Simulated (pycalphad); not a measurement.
CALPHAD calculation (pycalphad, COST 507 light-alloy database (1999)), 1 atm. No gas phase is included, though pure Mg would boil below 1377 °C. These are 1990s assessments: newer ones move some temperatures and phases. Kinetics are ignored, which matters at the lower temperatures.

Molar enthalpy of Mg-12.06Si-0.51Cu (at.%) in equilibrium (SER reference):

```json
[
 {"T (°C)": "1377", "H (kJ/mol)": "48.22", "phases": "liquid"},
 {"T (°C)": "1297", "H (kJ/mol)": "45.54", "phases": "liquid"},
 {"T (°C)": "1217", "H (kJ/mol)": "42.86", "phases": "liquid"},
 {"T (°C)": "1137", "H (kJ/mol)": "40.19", "phases": "liquid"},
 {"T (°C)": "1057", "H (kJ/mol)": "37.51", "phases": "liquid"},
 {"T (°C)": "977", "H (kJ/mol)": "34.83", "phases": "liquid"},
 {"T (°C)": "937", "H (kJ/mol)": "33.50", "phases": "liquid"},
 {"T (°C)": "897", "H (kJ/mol)": "30.42", "phases": "liquid + MG2SI"},
 {"T (°C)": "817", "H (kJ/mol)": "23.75", "phases": "liquid + MG2SI"},
 {"T (°C)": "737", "H (kJ/mol)": "19.08", "phases": "liquid + MG2SI"},
 {"T (°C)": "657", "H (kJ/mol)": "15.43", "phases": "liquid + MG2SI"},
 {"T (°C)": "577", "H (kJ/mol)": "7.33", "phases": "hcp + MG2SI + liquid"},
 {"T (°C)": "497", "H (kJ/mol)": "4.72", "phases": "hcp + MG2SI + liquid"},
 {"T (°C)": "457", "H (kJ/mol)": "3.27", "phases": "hcp + MG2SI + CUMG2"},
 {"T (°C)": "417", "H (kJ/mol)": "2.15", "phases": "hcp + MG2SI + CUMG2"},
 {"T (°C)": "337", "H (kJ/mol)": "-0.05", "phases": "hcp + MG2SI + CUMG2"},
 {"T (°C)": "257", "H (kJ/mol)": "-2.19", "phases": "hcp + MG2SI + CUMG2"},
 {"T (°C)": "177", "H (kJ/mol)": "-4.27", "phases": "hcp + MG2SI + CUMG2"},
 {"T (°C)": "97", "H (kJ/mol)": "-6.28", "phases": "hcp + MG2SI + CUMG2"}
]
```

Cooling from 937 °C to 457 °C, across the freezing range, releases 30.2 kJ/mol, or 1210 J/g. The slope is 33 J/(mol K) in the liquid and 28 J/(mol K) just below the solidus, where it includes any heat of precipitation. Liquidus 919 °C, solidus 478 °C. Changes were sought between steps of 40 K, so a narrower field can be missed.

Database names, with the compositions (at.%) that they take in these runs: MG2SI: Mg 67 Si 33; CUMG2: Mg 67 Cu 33.
